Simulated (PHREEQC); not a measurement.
Synthetic water in mg/kgw, 25 °C, pH 4.13, pe 10.5: Na 33.8; K 7.4; Ca 325; Mg 20; Cl 190; S(6) as SO4 675; Li 2.77; Mn(2) 3.61; Sr 27.6.

Valence states are taken as typed.

All values are PHREEQC results (ion-association model, wateq4f.dat), not measurements.

Q: The ionic strength comes out as 0.0280 mol/kgw. What activity coefficients do K+, Sr+2, LiSO4-, Cl-, Li+ get?

A: K+ 0.85, Sr+2 0.55, LiSO4- 0.86, Cl- 0.85, Li+ 0.86.

Precipitation was switched off in this run. The solution is supersaturated, for example in Celestite, so a real one may precipitate; this is no full list.
